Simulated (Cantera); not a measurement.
Reactions in the system B-Cl-N-O

Standard-state values (1 bar) from the NASA 1993 polynomials, evaluated with Cantera. Values are per mole of reaction as written; species without (g) are pure solids or liquids, kept so even where they would boil at 1 bar. The tables' values for BOCl are old estimates.

Cl(g) + 3 B + N2O(g) = 2 BN + BOCl(g)

```tsv
T (K)	ΔH° (kJ)	ΔS° (J/K)	ΔG° (kJ)	log10 K
748	-1025.6	-145.2	-917.0	64.04
773	-1025.8	-145.5	-913.4	61.72
798	-1026.0	-145.7	-909.7	59.55
823	-1026.2	-146.0	-906.1	57.51
848	-1026.5	-146.2	-902.4	55.59
```

2 NO(g) + B2O2(g) = 2 BN + 2 O2(g)

```json
[
 {"T (K)": "748", "ΔH° (kJ)": "-229.7", "ΔS° (J/K)": "-228.9", "ΔG° (kJ)": "-58.5", "log10 K": "4.08"},
 {"T (K)": "773", "ΔH° (kJ)": "-229.5", "ΔS° (J/K)": "-228.7", "ΔG° (kJ)": "-52.7", "log10 K": "3.56"},
 {"T (K)": "798", "ΔH° (kJ)": "-229.3", "ΔS° (J/K)": "-228.4", "ΔG° (kJ)": "-47.0", "log10 K": "3.08"},
 {"T (K)": "823", "ΔH° (kJ)": "-229.1", "ΔS° (J/K)": "-228.2", "ΔG° (kJ)": "-41.3", "log10 K": "2.62"},
 {"T (K)": "848", "ΔH° (kJ)": "-228.9", "ΔS° (J/K)": "-227.9", "ΔG° (kJ)": "-35.6", "log10 K": "2.19"}
]
```
